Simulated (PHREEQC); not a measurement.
# Acid mine or pickling water

Synthetic water in mg/kgw, 52 °C, pH 3.57, pe 11:

| constituent | mg/kgw |
|---|---|
| Na | 2240 |
| K | 919 |
| Ca | 52.1 |
| Mg | 125 |
| Cl | 1670 |
| S(6) as SO4 | 4210 |
| Zn | 34.5 |
| Sr | 2.9 |
| B | 0.233 |
| Al | 2.49 |
| Cu(2) | 46.1 |
| Fe(3) | 2.41 |

Cl is adjusted to close the charge balance.
Valence states are taken as typed.

Model: ion-association model, wateq4f.dat, run in PHREEQC.

Each row changes one thing in this solution. This is a speciation only: nothing precipitates in the calculation.

```
case                          ionic strength (mol/kgw)  Na+ (mol/kgw)  SO4-2 (mol/kgw)  NaSO4- (mol/kgw)  MgSO4 (mol/kgw)  Mg+2 (mol/kgw)  SI of Celestite (SrSO4)  SI of Gypsum (CaSO4:2H2O)
----------------------------  ------------------------  -------------  ---------------  ----------------  ---------------  --------------  -----------------------  -------------------------
as made                                          0.156         0.0923           0.0316           0.00515          0.00301         0.00213                    -0.49                      -1.01
B from 0.233 to 0.699 mg/kgw                     0.156         0.0923           0.0316           0.00515          0.00301         0.00213                    -0.49                      -1.01
Na from 2240 to 1120 mg/kgw                      0.109         0.0457              [?]               [?]              [?]             [?]                    -0.43                      -0.95
```

Complete the blanks.


- Na from 2240 to 1120 mg/kgw, SO4-2 (mol/kgw): 0.0327
- Na from 2240 to 1120 mg/kgw, NaSO4- (mol/kgw): 0.00300
- Na from 2240 to 1120 mg/kgw, MgSO4 (mol/kgw): 0.00334
- Na from 2240 to 1120 mg/kgw, Mg+2 (mol/kgw): 0.00180

Some of these states are supersaturated (in Jarosite-K, Jarosite-Na, for instance). Away from 25 °C the constants follow the database's enthalpies or fits; those with neither stay at their 25 °C values.
